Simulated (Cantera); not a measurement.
An adiabatic, constant-pressure homogeneous reactor starts with 12.8 % C2H4, 18.3 % O2, 68.8 % N2, equivalence ratio 2.1, at 1048 K and 18800 Torr.

Model: GRI-Mech 3.0 (53 species, 325 reactions), integrated in Cantera. GRI-Mech 3.0 was tuned for natural gas; its chemistry of ethylene as a main component is partial and can be far from experiment. The pressure lies above the range GRI-Mech 3.0 was tuned for (to about 10 atm).

Question: Predict: time of steepest temperature rise; temperature at 5.00 s; equilibrium temperature; x(O2) at 5.00 s; x(CH4) at 5.00 s; x(HCO) at 5.00 s; x(H2O) at 5.00 s.

Answer: 
| Property | Result |
|---|---|
| time of steepest temperature rise | 13.1 ms |
| temperature at 5.00 s | 2445 K |
| equilibrium temperature | 2445 K |
| x(O2) at 5.00 s | 2.40e-7 (gas-phase equilibrium 2.40e-7) |
| x(CH4) at 5.00 s | 1.79e-8 (gas-phase equilibrium 1.97e-8) |
| x(HCO) at 5.00 s | 1.11e-6 (gas-phase equilibrium 1.11e-6) |
| x(H2O) at 5.00 s | 0.0741 (gas-phase equilibrium 0.0741) |
